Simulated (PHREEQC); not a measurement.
Na2HPO4 is added in steps, without added water, to 1 kg of water holding 0.054 mol CuSO4 and 5.1e-05 mol NaCl, at 25 °C. Oxygen is held at 0.21 atm. No CO2 enters from the air. Solids allowed: Tenorite, Brochantite, Antlerite, Atacamite, Cu3(PO4)2:3H2O, Halite, Mirabilite, Chalcanthite. Others were left out.

Base run: PHREEQC, ion-association model, wateq4f.dat. Each further column changes one thing. The table gives pH.

```json
[
 {"Na2HPO4 added (mol)": "0", "base": "4.02", "NaCl replaced by NiCl2 at the same molality": "4.02", "CuSO4 replaced by Fe2(SO4)3 at the same molality": "0.86", "diluted 100-fold with water": "5.38", "no solid may form": "4.62"},
 {"Na2HPO4 added (mol)": "0.011", "base": "3.72", "NaCl replaced by NiCl2 at the same molality": "3.72", "CuSO4 replaced by Fe2(SO4)3 at the same molality": "0.91", "diluted 100-fold with water": "___", "no solid may form": "5.84"},
 {"Na2HPO4 added (mol)": "0.01925", "base": "3.66", "NaCl replaced by NiCl2 at the same molality": "3.66", "CuSO4 replaced by Fe2(SO4)3 at the same molality": "0.94", "diluted 100-fold with water": "8.15", "no solid may form": "6.02"},
 {"Na2HPO4 added (mol)": "0.03025", "base": "3.65", "NaCl replaced by NiCl2 at the same molality": "3.65", "CuSO4 replaced by Fe2(SO4)3 at the same molality": "0.99", "diluted 100-fold with water": "8.31", "no solid may form": "6.20"},
 {"Na2HPO4 added (mol)": "0.04125", "base": "3.69", "NaCl replaced by NiCl2 at the same molality": "3.69", "CuSO4 replaced by Fe2(SO4)3 at the same molality": "1.05", "diluted 100-fold with water": "___", "no solid may form": "6.35"},
 {"Na2HPO4 added (mol)": "0.0495", "base": "3.76", "NaCl replaced by NiCl2 at the same molality": "3.76", "CuSO4 replaced by Fe2(SO4)3 at the same molality": "___", "diluted 100-fold with water": "8.46", "no solid may form": "___"},
 {"Na2HPO4 added (mol)": "0.0605", "base": "3.95", "NaCl replaced by NiCl2 at the same molality": "3.95", "CuSO4 replaced by Fe2(SO4)3 at the same molality": "1.16", "diluted 100-fold with water": "8.52", "no solid may form": "6.54"},
 {"Na2HPO4 added (mol)": "0.06875", "base": "4.33", "NaCl replaced by NiCl2 at the same molality": "4.33", "CuSO4 replaced by Fe2(SO4)3 at the same molality": "1.21", "diluted 100-fold with water": "8.55", "no solid may form": "6.60"},
 {"Na2HPO4 added (mol)": "0.07975", "base": "6.11", "NaCl replaced by NiCl2 at the same molality": "6.11", "CuSO4 replaced by Fe2(SO4)3 at the same molality": "___", "diluted 100-fold with water": "8.59", "no solid may form": "6.68"},
 {"Na2HPO4 added (mol)": "0.09075", "base": "6.47", "NaCl replaced by NiCl2 at the same molality": "6.47", "CuSO4 replaced by Fe2(SO4)3 at the same molality": "1.38", "diluted 100-fold with water": "___", "no solid may form": "___"},
 {"Na2HPO4 added (mol)": "0.099", "base": "6.61", "NaCl replaced by NiCl2 at the same molality": "6.61", "CuSO4 replaced by Fe2(SO4)3 at the same molality": "1.45", "diluted 100-fold with water": "8.65", "no solid may form": "6.78"},
 {"Na2HPO4 added (mol)": "0.11", "base": "6.75", "NaCl replaced by NiCl2 at the same molality": "6.75", "CuSO4 replaced by Fe2(SO4)3 at the same molality": "1.56", "diluted 100-fold with water": "8.67", "no solid may form": "6.83"}
]
```

Task: Complete the blanks.

Result: 
- 0.011, diluted 100-fold with water: 7.95
- 0.04125, diluted 100-fold with water: 8.41
- 0.0495, CuSO4 replaced by Fe2(SO4)3 at the same molality: 1.09
- 0.0495, no solid may form: 6.44
- 0.07975, CuSO4 replaced by Fe2(SO4)3 at the same molality: 1.29
- 0.09075, diluted 100-fold with water: 8.63
- 0.09075, no solid may form: 6.74

H3PO4, which wateq4f.dat lacks, is added to it with the constant of phreeqc.dat. The database has no phosphate complexes of Cu. The database has no phosphate complexes of Cu, Ni. The database's constant for dissolved Cu(OH)2 is higher than later reviews accept. In at least one series the solution becomes supersaturated in solids that the run did not let form, among them Tenorite, Brochantite, Antlerite, Atacamite, Cu3(PO4)2:3H2O. Solids allowed in the column 'NaCl replaced by NiCl2 at the same molality': Tenorite, Brochantite, Antlerite, Atacamite, Cu3(PO4)2:3H2O, Ni(OH)2, Ni3(PO4)2, Ni4(OH)6SO4, Halite, Mirabilite, Chalcanthite, Morenosite. Solids allowed in the column 'CuSO4 replaced by Fe2(SO4)3 at the same molality': Hematite, Strengite, Jarosite-Na, Halite, Mirabilite.
